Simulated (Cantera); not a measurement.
A closed system holds: 1 mol acetone, 8 mol H2, held at 2098.15 K and 10.0 mbar.

Method: chemical equilibrium by Gibbs-energy minimisation in Cantera with the NASA 1993 tables (ideal gas, pure condensed phases). Candidate condensed phases: C, C6H6, C7H8, C8H18, H2O; 110 gas species. The feed counts by its element totals alone. Kinetics and transport are ignored.

Base state: H2 0.888, CO 0.0821, H 0.0290, C2H2 (acetylene) 0.00127 (mole fractions); condensed: C(graphite).

Question: What changes in the equilibrium state with this change: acetone replaced by CH4?

Answer: 
```tsv
species	before	after
H2	0.888	0.968
H	0.0290	0.0303
C2H2 (acetylene)	0.00127	0.00138
CO	0.0821	0
C(graphite), mol	1.97	0.972
```
